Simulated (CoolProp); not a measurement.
A single-stage vapour-compression cycle with the fluid: evaporating at 225.15 K (dew point), condensing at 278.15 K (bubble point), superheat 2 K, subcooling 0 K, compressor efficiency 0.85, no pressure losses. The same conditions are run with several fluids, on thermodynamics alone (safety and materials aside).

The numbers come from the reference Helmholtz-energy equation of state of each fluid (hydrogen chloride: Thol 2018; R404A: Lemmon 2003; fluoroethane (R161): Wu 2012; R1234yf: Lemmon 2022; 1-butene: Lemmon 2005; R124: de Vries 1995) in CoolProp. Blends and air are pseudo-pure fits.

Question: Rank hydrogen chloride, R404A, fluoroethane (R161), R1234yf, 1-butene, R124 by cooling COP, highest first.

Answer: 1-butene (2.99), fluoroethane (R161) (2.93), R124 (2.90), R1234yf (2.79), R404A (2.70), hydrogen chloride (2.62)

| fluid | pressure ratio | discharge temperature (K) | refrigerating effect (kJ/kg) | volumetric capacity (kJ/m³) |
|---|---|---|---|---|
| hydrogen chloride | 5.17 | 379.7 | 302 | 3650 |
| R404A | 7.96 | 299.5 | 133 | 644 |
| fluoroethane (R161) | 8.40 | 329.5 | 330 | 525 |
| R1234yf | 9.00 | 289.9 | 126 | 323 |
| 1-butene | 11.0 | 306.8 | 320 | 134 |
| R124 | 11.7 | 296.6 | 127 | 156 |
